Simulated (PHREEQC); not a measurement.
Part of a PHREEQC output (ion-association model, wateq4f.dat) (species under 1e-09 mol/kgw left out):

```
Initial solution 1.

-----------------------------Solution composition------------------------------

	Elements           Molality       Moles

	Al                5.200e-03   5.200e-03
	Cl                2.700e-01   2.700e-01
	Ni                2.100e-01   2.100e-01
	S(6)              2.178e-01   2.178e-01

----------------------------Description of solution----------------------------

                                       pH  =   1.012      Charge balance
                                       pe  =   4.000
                        Activity of water  =   0.987
                 Ionic strength (mol/kgw)  =   6.103e-01
                       Mass of water (kg)  =   1.000e+00
                 Total alkalinity (eq/kg)  =  -2.700e-01
                       Temperature (°C)  =  50.00
                  Electrical balance (eq)  =   2.115e-12
 Percent error, 100*(Cat-|An|)/(Cat+|An|)  =   0.00
                               Iterations  =  14
                                  Total H  = 1.112824e+02
                                  Total O  = 5.637742e+01

----------------------------Distribution of species----------------------------

                                               Log       Log       Log    mole V
   Species          Molality    Activity  Molality  Activity     Gamma  cm³/mol

   H+              1.296e-01   9.718e-02    -0.887    -1.012    -0.125      0.00
   H2O             5.551e+01   9.872e-01     1.744    -0.006     0.000     18.23
Al            5.200e-03
   AlSO4+          3.263e-03   2.095e-03    -2.486    -2.679    -0.192     (0)
   Al+3            1.248e-03   9.342e-05    -2.904    -4.030    -1.126     (0)
   Al(SO4)2-       6.039e-04   3.876e-04    -3.219    -3.412    -0.192     (0)
   AlHSO4+2        8.537e-05   2.426e-05    -4.069    -4.615    -0.546     (0)
   AlOH+2          2.191e-07   4.422e-08    -6.659    -7.354    -0.695     (0)
Cl            2.700e-01
   Cl-             2.366e-01   1.460e-01    -0.626    -0.836    -0.210     (0)
   NiCl+           1.999e-02   1.460e-02    -1.699    -1.836    -0.137     (0)
   NiCl2           6.724e-03   7.738e-03    -2.172    -2.111     0.061     (0)
Ni            2.100e-01
   Ni+2            1.400e-01   3.980e-02    -0.854    -1.400    -0.546     (0)
   NiSO4           4.323e-02   4.976e-02    -1.364    -1.303     0.061     (0)
   NiCl+           1.999e-02   1.460e-02    -1.699    -1.836    -0.137     (0)
   NiCl2           6.724e-03   7.738e-03    -2.172    -2.111     0.061     (0)
   Ni(SO4)2-2      4.053e-05   1.152e-05    -4.392    -4.939    -0.546     (0)
S(6)          2.178e-01
   HSO4-           1.403e-01   9.007e-02    -0.853    -1.045    -0.192     (0)
   NiSO4           4.323e-02   4.976e-02    -1.364    -1.303     0.061     (0)
   SO4-2           2.963e-02   5.258e-03    -1.528    -2.279    -0.751     (0)
   AlSO4+          3.263e-03   2.095e-03    -2.486    -2.679    -0.192     (0)
   Al(SO4)2-       6.039e-04   3.876e-04    -3.219    -3.412    -0.192     (0)
   AlHSO4+2        8.537e-05   2.426e-05    -4.069    -4.615    -0.546     (0)
   Ni(SO4)2-2      4.053e-05   1.152e-05    -4.392    -4.939    -0.546     (0)

------------------------------Saturation indices-------------------------------

  Phase               SI** log IAP   log K(323 K,   1 atm)

  Al(OH)3(a)      -10.31     -1.01    9.30  Al(OH)3
  Basaluminite    -31.03     -8.33   22.70  Al4(OH)10SO4
  Boehmite         -7.99     -1.00    6.99  AlOOH
  Bunsenite       -10.47      0.62   11.09  NiO
  Diaspore         -6.48     -1.00    5.48  AlOOH
  Gibbsite         -7.83     -1.01    6.82  Al(OH)3
  H2(g)           -10.02    -13.27   -3.25  H2
  H2O(g)           -0.92     -0.01    0.91  H2O
  Jurbanite        -2.07     -5.30   -3.23  AlOHSO4
  Morenosite       -1.53     -3.72   -2.19  NiSO4:7H2O
  Ni(OH)2         -11.91      0.61   12.53  Ni(OH)2
  Ni4(OH)6SO4     -33.84     -1.84   32.00  Ni4(OH)6SO4
  O2(g)           -55.37    -58.40   -3.03  O2
  Retgersite       -1.74     -3.71   -1.98  NiSO4:6H2O

**For a gas, SI = log10(fugacity). Fugacity = pressure * phi / 1 atm.
  For ideal gases, phi = 1.
```

Q: What share of the Al does its main species hold, and what mean charge does dissolved Al carry?

A: AlSO4+ holds 63 % of the Al; over all its species the charge per Al is 1.26.

No solid was allowed to form. Species that the database lacks are ignored. At this temperature some constants are extrapolated from 25 °C, and those without enthalpy data are left unchanged. Rows of some solids may be left out of the saturation table. The pe isn't typed and stays at its default of 4, so the indices of metals, sulfur and redox gases mean little. Solids whose constants lack an enthalpy keep their 25 °C log K in the table.
